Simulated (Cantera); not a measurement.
**Adiabatic ignition**

An adiabatic, constant-volume homogeneous reactor starts with CH4 : O2 : N2 = 1 : 1.18 : 4.42 (molar parts), at 1075 K and 0.470 bar.

Cantera simulation using GRI-Mech 3.0 (53 species, 325 reactions); the numbers are that mechanism's predictions, not measurements.

```
t (s)     T (K)  P (bar)     x CH4      x O2    x H2O2   x CH2CO    x CH2O
--------  -----  -------  --------  --------  --------  --------  --------
1.00e-6    1075    0.470     0.152     0.179    <1e-12    <1e-12    <1e-12
3.05e-6    1075    0.470     0.152     0.179    <1e-12    <1e-12    <1e-12
9.32e-6    1075    0.470     0.152     0.179    <1e-12    <1e-12    <1e-12
2.85e-5    1075    0.470     0.152     0.179  2.12e-12    <1e-12  3.04e-12
8.69e-5    1075    0.470     0.152     0.179  1.97e-11    <1e-12  2.89e-11
0.000265   1075    0.470     0.152     0.179  1.78e-10    <1e-12  2.73e-10
0.000809   1075    0.470     0.152     0.179   1.54e-9    <1e-12   2.67e-9
0.00247    1075    0.470     0.152     0.179   1.14e-8    <1e-12   2.89e-8
0.00754    1075    0.470     0.152     0.179   5.33e-8    <1e-12   4.04e-7
0.0230     1075    0.470     0.152     0.179   7.25e-8  1.52e-12   4.92e-6
0.0703     1075    0.470     0.151     0.179   1.09e-7  6.78e-11   2.50e-5
0.215      1076    0.471     0.151     0.179   2.95e-7   2.33e-9  0.000111
0.655      1096    0.480     0.148     0.176   3.47e-6   9.32e-7  0.000943
2.00       2621     1.30  2.92e-12  0.000171   2.05e-8    <1e-12   6.10e-9
```
x: mole fraction; the columns are a selection and need not sum to one.

```yaml
time_of_steepest_temperature_rise: 0.789 s
temperature at 2.00 s: 2621 K
equilibrium_temperature: 2621 K
x(CH4) at 2.00 s: 2.92e-12 (gas-phase equilibrium 3.33e-12)
x(O2) at 2.00 s: 0.000171 (gas-phase equilibrium 0.000171)
x(H2O2) at 2.00 s: 2.05e-8 (gas-phase equilibrium 2.05e-8)
```
